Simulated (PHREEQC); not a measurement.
PHREEQC input (ion-association model, wateq4f.dat):

```
SOLUTION 1
  temp 20
  units mmol/kgw
  pH 7 charge
  C(4) 33
  K 34.1
  Cl 3.1
  Li 3.1
END
```

Output (species under 1e-08 mol/kgw left out):

```
Initial solution 1.

-----------------------------Solution composition------------------------------

	Elements           Molality       Moles

	C(4)              3.300e-02   3.300e-02
	Cl                3.100e-03   3.100e-03
	K                 3.410e-02   3.410e-02
	Li                3.100e-03   3.100e-03

----------------------------Description of solution----------------------------

                                       pH  =   8.738      Charge balance
                                       pe  =   4.000
                        Activity of water  =   0.999
                 Ionic strength (mol/kgw)  =   3.841e-02
                       Mass of water (kg)  =   1.000e+00
                 Total alkalinity (eq/kg)  =   3.410e-02
                       Total CO2 (mol/kg)  =   3.300e-02
                       Temperature (°C)  =  20.00
                  Electrical balance (eq)  =  -1.716e-11
 Percent error, 100*(Cat-|An|)/(Cat+|An|)  =  -0.00
                               Iterations  =   6
                                  Total H  = 1.110441e+02
                                  Total O  = 5.560510e+01

----------------------------Distribution of species----------------------------

                                               Log       Log       Log    mole V
   Species          Molality    Activity  Molality  Activity     Gamma  cm³/mol

   OH-             4.467e-06   3.707e-06    -5.350    -5.431    -0.081     (0)
   H2O             5.551e+01   9.988e-01     1.744    -0.001     0.000     18.05
C(4)          3.300e-02
   HCO3-           3.167e-02   2.673e-02    -1.499    -1.573    -0.074     (0)
   CO3-2           1.212e-03   6.156e-04    -2.916    -3.211    -0.294     (0)
   CO2             1.169e-04   1.179e-04    -3.932    -3.928     0.004     (0)
Cl            3.100e-03
   Cl-             3.100e-03   2.576e-03    -2.509    -2.589    -0.080     (0)
K             3.410e-02
   K+              3.410e-02   2.834e-02    -1.467    -1.548    -0.080     (0)
Li            3.100e-03
   Li+             3.100e-03   2.629e-03    -2.509    -2.580    -0.072     (0)

------------------------------Saturation indices-------------------------------

  Phase               SI** log IAP   log K(293 K,   1 atm)

  CO2(g)           -2.52     -3.93   -1.41  CO2
  H2(g)           -25.48    -28.60   -3.13  H2
  H2O(g)           -1.64     -0.00    1.64  H2O
  O2(g)           -33.96    -36.82   -2.85  O2

**For a gas, SI = log10(fugacity). Fugacity = pressure * phi / 1 atm.
  For ideal gases, phi = 1.
```

This is a speciation only: nothing precipitates in the calculation. Rows of some solids may be left out of the saturation table. The pe isn't typed and stays at its default of 4, so the indices of metals, sulfur and redox gases mean little.
